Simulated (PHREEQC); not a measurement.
Predominance of Fe at 25 °C: total Fe 4e-05 mol/kgw, C(4) 0.00035, in an inert sodium salt; pH is set by adding NaOH or an inert acid, and the ionic strength runs from 0.10 to 0.63 mol/kgw over the map. No CO2 enters from the air. The second axis is log10 of total S(6) in mol/kgw; Fe is present as Fe(3), under 0.21 atm of O2. Only these solids could form: Goethite, Jarosite-Na.  Each point names the form that holds most of the Fe.

Computed with PHREEQC (ion-association model, wateq4f.dat).

```
log total S(6) | pH from 1 to 9 in steps of 0.5
  -0.9 | c  c  c  a  a  a  a  a  a  a  a  a  a  a  a  a  a
  -1.4 | c  c  a  a  a  a  a  a  a  a  a  a  a  a  a  a  a
  -1.9 | c  c  a  a  a  a  a  a  a  a  a  a  a  a  a  a  a
  -2.4 | b  c  a  a  a  a  a  a  a  a  a  a  a  a  a  a  a
  -2.9 | b  b  a  a  a  a  a  a  a  a  a  a  a  a  a  a  a
  -3.4 | b  b  a  a  a  a  a  a  a  a  a  a  a  a  a  a  a
  -3.9 | b  b  a  a  a  a  a  a  a  a  a  a  a  a  a  a  a
  -4.4 | b  b  a  a  a  a  a  a  a  a  a  a  a  a  a  a  a
  -4.9 | b  b  a  a  a  a  a  a  a  a  a  a  a  a  a  a  a
  -5.4 | b  b  a  a  a  a  a  a  a  a  a  a  a  a  a  a  a
  -5.9 | b  b  a  a  a  a  a  a  a  a  a  a  a  a  a  a  a
  -6.4 | b  b  a  a  a  a  a  a  a  a  a  a  a  a  a  a  a
  -6.9 | b  b  a  a  a  a  a  a  a  a  a  a  a  a  a  a  a
```

Key: a = Goethite (solid), b = Fe+3, c = FeSO4+.

Phases and species missing from the database can't appear, and slow reactions may keep a real system off this map.
